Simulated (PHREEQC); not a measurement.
PHREEQC input (Pitzer model, pitzer.dat):

```
SOLUTION 1
  temp 25
  units mol/kgw
  pH 7 charge
  C(4) 1.9
  Na 3.877
  S(6) 0.24
  K 0.48
  Cl 0.077
END
```

Output (species under 1e-10 mol/kgw left out):

```
Initial solution 1.

-----------------------------Solution composition------------------------------

	Elements           Molality       Moles

	C(4)              1.900e+00   1.900e+00
	Cl                7.700e-02   7.700e-02
	K                 4.800e-01   4.800e-01
	Na                3.877e+00   3.877e+00
	S(6)              2.400e-01   2.400e-01

----------------------------Description of solution----------------------------

                                       pH  =  11.905      Charge balance
                                       pe  =   4.000
    Specific Conductance (µS/cm,  25°C)  = 103754
                        Density (g/cm³)  =   1.19955
                               Volume (L)  =   1.04026
                        Activity of water  =   0.919
                 Ionic strength (mol/kgw)  =   6.489e+00
                       Mass of water (kg)  =   1.000e+00
                 Total alkalinity (eq/kg)  =   3.800e+00
                       Total CO2 (mol/kg)  =   1.900e+00
                       Temperature (°C)  =  25.00
                  Electrical balance (eq)  =   1.301e-13
 Percent error, 100*(Cat-|An|)/(Cat+|An|)  =   0.00
                               Iterations  =  19
                         Gamma iterations  =   5
                      Osmotic coefficient  =   0.71275
                         Density of water  =   0.99704
                                  Total H  = 1.110280e+02
                                  Total O  = 6.217400e+01

----------------------------Distribution of species----------------------------

                                                    MacInnes  MacInnes
                                MacInnes       Log       Log       Log    mole V
   Species          Molality    Activity  Molality  Activity     Gamma  cm³/mol

   OH-             7.786e-03   7.468e-03    -2.109    -2.127    -0.018      5.34
   H2O             5.551e+01   9.190e-01     1.744    -0.037     0.000     18.07
C(4)          1.900e+00
   CO3-2           1.892e+00   7.043e-02     0.277    -1.152    -1.429      9.40
   HCO3-           7.786e-03   1.916e-03    -2.109    -2.718    -0.609     37.85
   CO2             2.748e-09   5.699e-09    -8.561    -8.244     0.317     34.43
Cl            7.700e-02
   Cl-             7.700e-02   4.802e-02    -1.114    -1.319    -0.205     20.17
K             4.800e-01
   K+              4.800e-01   2.722e-01    -0.319    -0.565    -0.246     12.34
Na            3.877e+00
   Na+             3.877e+00   1.612e+00     0.588     0.207    -0.381      1.36
S(6)          2.400e-01
   SO4-2           2.400e-01   5.429e-03    -0.620    -2.265    -1.645     26.81

------------------------------Saturation indices-------------------------------

  Phase               SI** log IAP   log K(298 K,   1 atm)

  Arcanite         -1.52     -3.40   -1.88  K2SO4
  Burkeite         -3.67     -4.44   -0.77  Na6CO3(SO4)2
  CO2(g)           -6.78     -8.24   -1.47  CO2
  Glaserite        -2.22     -6.02   -3.80  NaK3(SO4)2
  H2O(g)           -1.54     -0.04    1.50  H2O
  Halite           -2.69     -1.11    1.58  NaCl
  Kalicinite       -3.68    -13.62   -9.94  KHCO3
  Mirabilite       -0.98     -2.22   -1.24  Na2SO4:10H2O
  Misenite        -81.00    -91.81  -10.81  K8H6(SO4)7
  Nahcolite        -2.11    -12.85  -10.74  NaHCO3
  Natron           -0.28     -1.10   -0.82  Na2CO3:10H2O
  Sylvite          -2.79     -1.88    0.90  KCl
  Thenardite       -1.55     -1.85   -0.30  Na2SO4
  Trona            -2.28    -13.66  -11.38  Na3H(CO3)2:2H2O

**For a gas, SI = log10(fugacity). Fugacity = pressure * phi / 1 atm.
  For ideal gases, phi = 1.
```

Precipitation was switched off in this run. Species that the database lacks are ignored. In brines, pH and single-ion activities rest on the MacInnes convention. Rows of some solids may be left out of the saturation table. The pe isn't typed and stays at its default of 4, so the indices of metals, sulfur and redox gases mean little.
